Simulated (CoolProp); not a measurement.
A single-stage vapour-compression cycle with the fluid: evaporating at 249.15 K (dew point), condensing at 271.15 K (bubble point), superheat 10 K, subcooling 0 K, compressor efficiency 0.75, no pressure losses. The same conditions are run with several fluids, on thermodynamics alone (safety and materials aside).

Model: reference Helmholtz-energy equation of state of each fluid (R1224YDZ: Akasaka 2023; R115: Lemmon 2016; R13: Platzer 1990; CF3OCH3 (HFE-143m): Akasaka 2012; CHF3 (R23): Penoncello 2003; C3F8 (R218): Lemmon 2006), in CoolProp. The equations of Platzer and Polt are older, rougher fits.

| fluid | cooling COP | pressure ratio | discharge temperature (K) | refrigerating effect (kJ/kg) | volumetric capacity (kJ/m³) |
|---|---|---|---|---|---|
| R1224YDZ | 7.88 | 2.97 | 290.6 | 170 | 202 |
| R115 | 7.60 | 2.17 | 282.9 | 104 | 1520 |
| R13 | 6.77 | 1.85 | 291.5 | 96.3 | 5700 |
| CF3OCH3 (HFE-143m) | 7.77 | 2.40 | 290.6 | 193 | 932 |
| CHF3 (R23) | 6.72 | 1.92 | 300.3 | 154 | 7490 |
| C3F8 (R218) | 7.45 | 2.22 | 278.0 | 85.1 | 1390 |
